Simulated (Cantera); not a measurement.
Charge: 1 mol CS₂, 0.25 mol O₂, 0.21 mol N₂, held at 2648 K and 3.20 bar.

Method: chemical equilibrium by Gibbs-energy minimisation in Cantera with the NASA 1993 tables (ideal gas, pure condensed phases). Candidate condensed phases: C, S; 35 gas species. Equilibrium is a limit: real reactors are often held back by kinetics, nucleation or transport.

Base state: S₂ 0.313, CO 0.272, CS₂ 0.167, N₂ 0.115, CS 0.106, S 0.0247, COS 0.00172, SN 0.000108 (mole fractions); condensed: gas only.

Q: What changes in the equilibrium state with this change: N₂ from 0.21 to 21 mol?

A: 
```json
[
 {"species": "N₂", "before": "0.115", "after": "0.923"},
 {"species": "S₂", "before": "0.313", "after": "0.0259"},
 {"species": "CO", "before": "0.272", "after": "0.0219"},
 {"species": "CS₂", "before": "0.167", "after": "0.00684"},
 {"species": "CS", "before": "0.106", "after": "0.0151"},
 {"species": "S", "before": "0.0247", "after": "0.00710"},
 {"species": "COS", "before": "0.00172", "after": "3.98e-5"},
 {"species": "CN", "before": "9.40e-6", "after": "1.32e-5"},
 {"species": "SN", "before": "0.000108", "after": "8.84e-5"}
]
```

Q: What changes in the equilibrium state with this change: pressure from 3.20 bar to 1 atm?

A: 
| species | before | after |
|---|---|---|
| S₂ | 0.313 | 0.314 |
| CO | 0.272 | 0.265 |
| CS | 0.106 | 0.141 |
| CS₂ | 0.167 | 0.125 |
| S | 0.0247 | 0.0439 |
| N₂ | 0.115 | 0.111 |
| COS | 0.00172 | 0.000940 |
| CN | 9.40e-6 | 1.23e-5 |

Q: What changes in the equilibrium state with this change: 0.88 mol CH₄ added?

A: 
```csv
species,before,after
H₂,0,0.399
CS,0.106,0.211
CO,0.272,0.128
S₂,0.313,0.0281
SH,0,0.0223
H₂S,0,0.0187
H,0,0.0164
HCN,0,0.0136
S,0.0247,0.00739
N₂,0.115,0.0462
CS₂,0.167,0.0992
C₂H₂ (acetylene),0,0.00777
HNC,0,0.00187
"C(graphite), mol",0,0.0507
```
Further candidate phases: C₆H₆, C₇H₈, C₈H₁₈, H₂O, H₂SO₄.
